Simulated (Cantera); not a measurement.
Cantera run:

```python
import numpy as np
import cantera as ct

gas_names = [...]  # 118 gases of nasa_gas.yaml made of C, Cl, F, H
cond_names = """
    C(gr) C6H6(L) C7H8(L) C8H18(L),n-octa
""".split()


# ... load() reads the species with a 1 bar reference pressure and builds the phases ...
atoms = {
    'C2F6': {'C': 2, 'F': 6},
    'HCl': {'H': 1, 'CL': 1},
    'H2': {'H': 2},
}
top_T = {'C(gr)': 4500}  # K; cautious upper limits of use, not melting points


# ... equilibrate(T, P, feed) seeds the gas with the atoms and calls Mixture.equilibrate('TP', solver="gibbs", rtol=1e-10, max_steps=50000) ...
results = []
feed = {'C2F6': 1, 'HCl': 0.9, 'H2': 0.21}  # mol
P = 1000  # Pa
for T in [2225, 2275, 2325, 2375, 2425, 2475, 2525, 2575, 2625]:
    mix = equilibrate(T, P, feed)
    results.append((T, P, feed, dict(zip(mix.species_names, mix.species_moles))))
    x = sorted(zip(gas.X, gas.species_names), reverse=True)
    print(f"T = {T:g} K  P = {P:g} Pa  gas = {mix.phase_moles(0):.4g} mol")
    print("   x: " + "  ".join(f"{s} {v:.3e}" for v, s in x if v > 1e-05))
    print("   condensed (mol): " + ("  ".join(f"{mix.phase(i).name} {mix.phase_moles(i):.4g}"
          for i in range(1, mix.n_phases) if mix.phase_moles(i) > 1e-12) or "none"))
```

Output:

```
T = 2225 K  P = 1000 Pa  gas = 4.324 mol
   x: HF 3.047e-01  CF2 2.083e-01  CL 2.069e-01  F 1.458e-01  CF4 1.239e-01  CF3 7.501e-03  CF 1.826e-03  HCL 5.573e-04  CLF 2.050e-04  CL2 1.671e-04  CCLF3 1.067e-04
   condensed (mol): C(gr) 0.5227
T = 2275 K  P = 1000 Pa  gas = 4.611 mol
   x: HF 2.858e-01  CF2 2.348e-01  CL 1.943e-01  F 1.918e-01  CF4 8.227e-02  CF3 7.197e-03  CF 2.914e-03  HCL 4.403e-04  CLF 1.853e-04  CL2 1.088e-04  CCLF3 6.300e-05  H 1.179e-05
   condensed (mol): C(gr) 0.4909
T = 2325 K  P = 1000 Pa  gas = 4.906 mol
   x: HF 2.687e-01  CF2 2.468e-01  F 2.416e-01  CL 1.827e-01  CF4 4.887e-02  CF3 6.279e-03  CF 4.409e-03  HCL 3.622e-04  CLF 1.626e-04  CL2 7.197e-05  CCLF3 3.451e-05  H 1.723e-05  C2F2 1.175e-05
   condensed (mol): C(gr) 0.4964
T = 2375 K  P = 1000 Pa  gas = 5.183 mol
   x: F 2.918e-01  HF 2.543e-01  CF2 2.427e-01  CL 1.731e-01  CF4 2.612e-02  CF 6.347e-03  CF3 5.004e-03  HCL 3.131e-04  CLF 1.396e-04  CL2 4.888e-05  H 2.572e-05  CCLF3 1.770e-05  C2F2 1.455e-05
   condensed (mol): C(gr) 0.5474
T = 2425 K  P = 1000 Pa  gas = 5.426 mol
   x: F 3.401e-01  HF 2.430e-01  CF2 2.258e-01  CL 1.654e-01  CF4 1.280e-02  CF 8.750e-03  CF3 3.701e-03  HCL 2.838e-04  CLF 1.180e-04  H 3.910e-05  CL2 3.418e-05  C2F2 1.688e-05  C3 1.491e-05
   condensed (mol): C(gr) 0.6374
T = 2475 K  P = 1000 Pa  gas = 5.637 mol
   x: F 3.851e-01  HF 2.339e-01  CF2 2.012e-01  CL 1.592e-01  CF 1.163e-02  CF4 5.899e-03  CF3 2.588e-03  HCL 2.672e-04  CLF 9.878e-05  H 6.015e-05  C3 3.355e-05  CL2 2.452e-05  C2F2 1.859e-05  C 1.176e-05
   condensed (mol): C(gr) 0.7516
T = 2525 K  P = 1000 Pa  gas = 5.824 mol
   x: F 4.260e-01  HF 2.263e-01  CF2 1.736e-01  CL 1.542e-01  CF 1.501e-02  CF4 2.606e-03  CF3 1.737e-03  HCL 2.588e-04  H 9.303e-05  CLF 8.205e-05  C3 7.305e-05  C 2.339e-05  C2F2 1.966e-05  CL2 1.796e-05
   condensed (mol): C(gr) 0.8747
T = 2575 K  P = 1000 Pa  gas = 5.993 mol
   x: F 4.624e-01  HF 2.199e-01  CL 1.498e-01  CF2 1.460e-01  CF 1.888e-02  CF3 1.131e-03  CF4 1.118e-03  HCL 2.562e-04  C3 1.542e-04  H 1.441e-04  CLF 6.778e-05  C 4.527e-05  C2F2 2.012e-05  C2 1.441e-05  CL2 1.339e-05
   condensed (mol): C(gr) 0.9948
T = 2625 K  P = 1000 Pa  gas = 6.146 mol
   x: F 4.938e-01  HF 2.143e-01  CL 1.461e-01  CF2 1.204e-01  CF 2.323e-02  CF3 7.191e-04  CF4 4.696e-04  C3 3.159e-04  HCL 2.583e-04  H 2.228e-04  C 8.544e-05  CLF 5.578e-05  C2 2.981e-05  C2F2 2.003e-05  CL2 1.013e-05
   condensed (mol): C(gr) 1.103
```

These are equilibrium values from Cantera (NASA tables, ideal gas, pure condensed phases), not measurements of a reactor. The feed counts by its element totals alone. Gases not in the tables: C2F6 and larger saturated fluorocarbons.
